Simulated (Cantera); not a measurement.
A Cantera script and its output.

```python
import numpy as np
import cantera as ct

gas = ct.Solution("gri30.yaml")
gas.TPX = 1875, 450000, {'CH4': 1, 'CO2': 2.1}
reactor = ct.IdealGasConstPressureReactor(gas, energy="off", clone=False)
net = ct.ReactorNet([reactor])
net.rtol, net.atol = 1e-08, 1e-18
show = ['CH4', 'CO2', 'CH2CO', 'HO2', 'H2O2', 'C2H6', 'CH2O']
times = np.geomspace(3e-06, 1, 12)

steps = ct.SolutionArray(gas, extra=["t"])
rows = []
print(f"{'t/s':>10s}{'T/K':>9s}{'P/Pa':>11s}" + "".join(f"{s:>11s}" for s in show))
for t in times:
    while net.time < t:
        t_next = net.step()
        steps.append(gas.state, t=t_next)
    rows.append([np.interp(t, steps.t, y) for y in (steps.T, steps.P, *steps(*show).X.T)])
    print(f"{t:10.3e}{rows[-1][0]:9.1f}{rows[-1][1]:11.4g}" + "".join(f"{x:11.3e}" for x in rows[-1][2:]))
rate = np.gradient(steps.T, steps.t)
print("integrator steps:", len(steps.t))
if steps.T.max() > steps.T[0] + 200:
    print(f"time of steepest temperature rise: {steps.t[rate.argmax()]:.4e} s")
gas.TPX = 1875, 450000, {'CH4': 1, 'CO2': 2.1}
gas.equilibrate("TP")
print(f"equilibrium (TP): T = {gas.T:.1f} K  " + "  ".join(f"{s} {gas[s].X[0]:.3e}" for s in show))
```

It prints:

```
       t/s      T/K       P/Pa        CH4        CO2      CH2CO        HO2       H2O2       C2H6       CH2O
 3.000e-06   1875.0    4.5e+05  3.209e-01  6.769e-01  9.514e-11  6.235e-13  3.330e-14  8.194e-05  2.104e-06
 9.532e-06   1875.0    4.5e+05  3.162e-01  6.759e-01  3.899e-09  7.699e-13  6.257e-14  8.898e-04  2.599e-05
 3.029e-05   1875.0    4.5e+05  2.950e-01  6.688e-01  1.709e-07  1.615e-12  3.216e-13  2.896e-03  1.031e-04
 9.624e-05   1875.0    4.5e+05  2.307e-01  6.293e-01  5.287e-06  4.317e-12  1.774e-12  1.927e-03  9.582e-05
 3.058e-04   1875.0    4.5e+05  1.433e-01  5.344e-01  3.637e-05  8.553e-12  6.379e-12  6.067e-04  5.347e-05
 9.717e-04   1875.0    4.5e+05  6.047e-02  3.707e-01  1.096e-04  1.224e-11  2.837e-11  1.543e-04  3.596e-05
 3.087e-03   1875.0    4.5e+05  1.774e-02  2.172e-01  1.711e-04  1.451e-11  7.887e-11  2.537e-05  2.291e-05
 9.810e-03   1875.0    4.5e+05  1.229e-02  1.497e-01  7.875e-05  6.515e-12  4.246e-11  8.602e-06  7.814e-06
 3.117e-02   1875.0    4.5e+05  7.741e-03  1.012e-01  2.134e-05  2.639e-12  1.878e-11  2.331e-06  2.176e-06
 9.905e-02   1875.0    4.5e+05  2.309e-03  7.756e-02  2.371e-06  1.523e-12  1.105e-11  1.722e-07  5.762e-07
 3.147e-01   1875.0    4.5e+05  1.918e-05  7.376e-02  8.487e-09  1.396e-12  1.017e-11  1.339e-11  2.498e-07
 1.000e+00   1875.0    4.5e+05  1.300e-07  7.374e-02  5.782e-11  1.400e-12  1.021e-11  7.597e-16  2.474e-07
integrator steps: 2209
equilibrium (TP): T = 1875.0 K  CH4 1.416e-07  CO2 7.374e-02  CH2CO 6.289e-11  HO2 1.400e-12  H2O2 1.021e-11  C2H6 8.774e-16  CH2O 2.474e-07
```

Computed with Cantera and GRI-Mech 3.0 (53 species, 325 reactions).
